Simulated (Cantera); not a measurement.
A freely propagating, adiabatic, planar premixed flame of C₂H₆ : O₂ : N₂ = 1 : 3.76 : 18.1 (molar parts), equivalence ratio 0.93, unburnt at 400 K and 5.00 bar; mixture-averaged transport, grid criteria slope 0.08 and curve 0.16, no radiation.

Detailed kinetics in Cantera: GRI-Mech 3.0 (53 species, 325 reactions). Burning velocities carry a grid error of a few per cent, more on coarse grids.

Task: Predict: laminar burning velocity; thermal thickness; peak x(C₂H₄); peak x(C₂H₂); peak x(H₂O₂).

Result: 
| Quantity | Result |
|---|---|
| laminar burning velocity | 23.5 cm/s |
| thermal thickness | 0.154 mm |
| peak x(C₂H₄) | 0.00466 |
| peak x(C₂H₂) | 0.000457 |
| peak x(H₂O₂) | 0.000245 |
